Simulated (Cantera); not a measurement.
Predominance diagram of B at 1627 °C against the partial pressures of O2 and N2 (log10, bar). Cantera with NASA thermochemical tables; ideal gases at 1 bar, condensed phases pure. Candidates: B(s), BN(s), B2O3(l). Only these pure phases compete in this equilibrium. 

```
log p(N2) \ log p(O2)
        columns: -12, -11.4, -10.7, -10.1, -9.5, -8.8, -8.2, -7.6, -6.9, -6.3, -5.7, -5.1, -4.4, -3.8, -3.2, -2.5, -1.9, -1.3, -0.6, 0
      1  A B B B B B B B B B B B B B B B B B B B
    0.2  A B B B B B B B B B B B B B B B B B B B
   -0.6  B B B B B B B B B B B B B B B B B B B B
   -1.5  B B B B B B B B B B B B B B B B B B B B
   -2.3  B B B B B B B B B B B B B B B B B B B B
   -3.1  B B B B B B B B B B B B B B B B B B B B
   -3.9  B B B B B B B B B B B B B B B B B B B B
   -4.7  B B B B B B B B B B B B B B B B B B B B
   -5.5  B B B B B B B B B B B B B B B B B B B B
   -6.4  B B B B B B B B B B B B B B B B B B B B
   -7.2  B B B B B B B B B B B B B B B B B B B B
     -8  B B B B B B B B B B B B B B B B B B B B
```

A: BN(s); B: B2O3(l).
